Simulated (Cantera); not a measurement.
An adiabatic, constant-pressure homogeneous reactor starts with C₂H₄ : O₂ : N₂ = 1 : 1.43 : 5.37 (molar parts), at 1475 K and 1.00 bar. Integrator tolerance rtol = 1e-08.

Computed with Cantera and GRI-Mech 3.0 (53 species, 325 reactions). GRI-Mech 3.0 was tuned for natural gas; its chemistry of ethylene as a main component is partial and can be far from experiment.

Task: What does this change do: pressure from 1.00 bar to 5.00 bar?

Result: 
```
quantity                                                              before                                      after
---------------------------------  -----------------------------------------  -----------------------------------------
time of steepest temperature rise                                    34.6 µs                                    9.56 µs
temperature at 0.200 s                                                2700 K                                     2765 K
equilibrium temperature                                               2700 K                                     2765 K
x(C₂H₄) at 0.200 s                     <1e-12 (gas-phase equilibrium <1e-12)      <1e-12 (gas-phase equilibrium <1e-12)
x(O₂) at 0.200 s                     6.55e-5 (gas-phase equilibrium 6.55e-5)    2.24e-5 (gas-phase equilibrium 2.24e-5)
x(CH₂O) at 0.200 s                   1.00e-8 (gas-phase equilibrium 1.00e-8)    5.21e-8 (gas-phase equilibrium 5.21e-8)
x(CH₂) at 0.200 s                  6.94e-12 (gas-phase equilibrium 7.32e-12)  4.56e-11 (gas-phase equilibrium 4.91e-11)
x(HCN) at 0.200 s                    1.97e-7 (gas-phase equilibrium 1.97e-7)    1.00e-6 (gas-phase equilibrium 1.00e-6)
x(CO₂) at 0.200 s                      0.0160 (gas-phase equilibrium 0.0160)      0.0158 (gas-phase equilibrium 0.0158)
x(H₂O) at 0.200 s                      0.0709 (gas-phase equilibrium 0.0709)      0.0731 (gas-phase equilibrium 0.0731)
```

Task: What does this change do: pressure from 1.00 bar to 16.0 bar?

Result: 
| quantity | before | after |
|---|---|---|
| time of steepest temperature rise | 34.6 µs | 5.43 µs |
| temperature at 0.200 s | 2700 K | 2797 K |
| equilibrium temperature | 2700 K | 2797 K |
| x(C₂H₄) at 0.200 s | <1e-12 (gas-phase equilibrium <1e-12) | <1e-12 (gas-phase equilibrium <1e-12) |
| x(O₂) at 0.200 s | 6.55e-5 (gas-phase equilibrium 6.55e-5) | 9.04e-6 (gas-phase equilibrium 9.04e-6) |
| x(CH₂O) at 0.200 s | 1.00e-8 (gas-phase equilibrium 1.00e-8) | 1.70e-7 (gas-phase equilibrium 1.70e-7) |
| x(CH₂) at 0.200 s | 6.94e-12 (gas-phase equilibrium 7.32e-12) | 1.66e-10 (gas-phase equilibrium 1.81e-10) |
| x(HCN) at 0.200 s | 1.97e-7 (gas-phase equilibrium 1.97e-7) | 3.24e-6 (gas-phase equilibrium 3.24e-6) |
| x(CO₂) at 0.200 s | 0.0160 (gas-phase equilibrium 0.0160) | 0.0157 (gas-phase equilibrium 0.0157) |
| x(H₂O) at 0.200 s | 0.0709 (gas-phase equilibrium 0.0709) | 0.0743 (gas-phase equilibrium 0.0743) |
The pressure lies above the range GRI-Mech 3.0 was tuned for (to about 10 atm).

Task: What does this change do: initial temperature 1475 to 950 K?

Result: 
| quantity | before | after |
|---|---|---|
| time of steepest temperature rise | 34.6 µs | not reached |
| temperature at 0.200 s | 2700 K | 950 K |
| equilibrium temperature | 2700 K | 2339 K |
| x(C₂H₄) at 0.200 s | <1e-12 (gas-phase equilibrium <1e-12) | 0.128 (gas-phase equilibrium <1e-12) |
| x(O₂) at 0.200 s | 6.55e-5 (gas-phase equilibrium 6.55e-5) | 0.183 (gas-phase equilibrium 1.90e-6) |
| x(CH₂O) at 0.200 s | 1.00e-8 (gas-phase equilibrium 1.00e-8) | 1.02e-11 (gas-phase equilibrium 1.07e-8) |
| x(CH₂) at 0.200 s | 6.94e-12 (gas-phase equilibrium 7.32e-12) | <1e-12 (gas-phase equilibrium 1.47e-12) |
| x(HCN) at 0.200 s | 1.97e-7 (gas-phase equilibrium 1.97e-7) | <1e-12 (gas-phase equilibrium 2.17e-7) |
| x(CO₂) at 0.200 s | 0.0160 (gas-phase equilibrium 0.0160) | <1e-12 (gas-phase equilibrium 0.0181) |
| x(H₂O) at 0.200 s | 0.0709 (gas-phase equilibrium 0.0709) | 8.05e-12 (gas-phase equilibrium 0.0730) |
Below about 1000 K GRI-Mech 3.0 lacks low-temperature oxidation paths.
